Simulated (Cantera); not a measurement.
## Stirred combustor or abatement burner

A perfectly stirred reactor is fed with C2H6 : O2 : N2 = 1 : 4.32 : 16.2 (molar parts), equivalence ratio 0.81, at 1.10 bar; it is adiabatic with a 823 K inlet, and is followed from long to short residence time, starting on the burning branch (τ in s: 0.49, 0.16, 0.055, 0.018, 0.0061, 0.0021, 0.00069, 0.00023, 7.7e-05, 2.6e-05, 8.7e-06).

Computed with Cantera and GRI-Mech 3.0 (53 species, 325 reactions).

```json
[
 {"τ (s)": "0.49", "T (K)": "2369", "x C2H6": "1.85e-8", "x O2": "0.0362", "x N2O": "4.08e-7", "x C2H": "5.00e-10", "x CH3": "8.53e-8", "x H2": "0.00202", "x CO": "0.00751"},
 {"τ (s)": "0.16", "T (K)": "2369", "x C2H6": "5.60e-8", "x O2": "0.0367", "x N2O": "4.15e-7", "x C2H": "1.50e-9", "x CH3": "2.54e-7", "x H2": "0.00206", "x CO": "0.00767"},
 {"τ (s)": "0.055", "T (K)": "2367", "x C2H6": "1.60e-7", "x O2": "0.0376", "x N2O": "4.18e-7", "x C2H": "4.15e-9", "x CH3": "6.91e-7", "x H2": "0.00218", "x CO": "0.00808"},
 {"τ (s)": "0.018", "T (K)": "2355", "x C2H6": "4.75e-7", "x O2": "0.0389", "x N2O": "4.01e-7", "x C2H": "1.13e-8", "x CH3": "1.81e-6", "x H2": "0.00250", "x CO": "0.00922"},
 {"τ (s)": "0.0061", "T (K)": "2324", "x C2H6": "1.34e-6", "x O2": "0.0407", "x N2O": "3.61e-7", "x C2H": "2.57e-8", "x CH3": "4.03e-6", "x H2": "0.00324", "x CO": "0.0117"},
 {"τ (s)": "0.0021", "T (K)": "2266", "x C2H6": "3.61e-6", "x O2": "0.0429", "x N2O": "3.06e-7", "x C2H": "4.67e-8", "x CH3": "8.26e-6", "x H2": "0.00455", "x CO": "0.0158"},
 {"τ (s)": "0.00069", "T (K)": "2185", "x C2H6": "9.99e-6", "x O2": "0.0457", "x N2O": "2.54e-7", "x C2H": "7.24e-8", "x CH3": "1.86e-5", "x H2": "0.00631", "x CO": "0.0209"},
 {"τ (s)": "0.00023", "T (K)": "2096", "x C2H6": "2.81e-5", "x O2": "0.0492", "x N2O": "2.15e-7", "x C2H": "1.07e-7", "x CH3": "4.62e-5", "x H2": "0.00803", "x CO": "0.0266"},
 {"τ (s)": "7.7e-5", "T (K)": "2004", "x C2H6": "9.04e-5", "x O2": "0.0550", "x N2O": "1.83e-7", "x C2H": "1.88e-7", "x CH3": "0.000134", "x H2": "0.00942", "x CO": "0.0347"},
 {"τ (s)": "2.6e-5", "T (K)": "823", "x C2H6": "0.0465", "x O2": "0.201", "x N2O": "<1e-12", "x C2H": "<1e-12", "x CH3": "<1e-12", "x H2": "<1e-12", "x CO": "<1e-12"},
 {"τ (s)": "8.7e-6", "T (K)": "823", "x C2H6": "0.0465", "x O2": "0.201", "x N2O": "<1e-12", "x C2H": "<1e-12", "x CH3": "<1e-12", "x H2": "<1e-12", "x CO": "<1e-12"}
]
```
x: mole fraction; the columns are a selection and need not sum to one.
